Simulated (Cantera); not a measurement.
A perfectly stirred reactor is fed with 0.486 % C2H6, 0.426 % O2, 99.1 % N2, equivalence ratio 4.0, at 4.10 bar; it is held at 1348 K, and followed from long to short residence time.

Cantera simulation using GRI-Mech 3.0 (53 species, 325 reactions); the numbers are that mechanism's predictions, not measurements.

Task: Predict: x(C2H6) at τ = 4.20 s; x(O2) at τ = 4.20 s; x(H2) at τ = 4.20 s; x(C2H6) at τ = 0.110 s; x(O2) at τ = 0.110 s; x(H2) at τ = 0.110 s; x(H2O2) at τ = 0.110 s.

Result: x(C2H6) at τ = 4.20 s: 1.28e-5
x(O2) at τ = 4.20 s: 9.54e-5
x(H2) at τ = 4.20 s: 0.00601
x(C2H6) at τ = 0.110 s: 8.32e-5
x(O2) at τ = 0.110 s: 0.000437
x(H2) at τ = 0.110 s: 0.00657
x(H2O2) at τ = 0.110 s: 1.60e-9
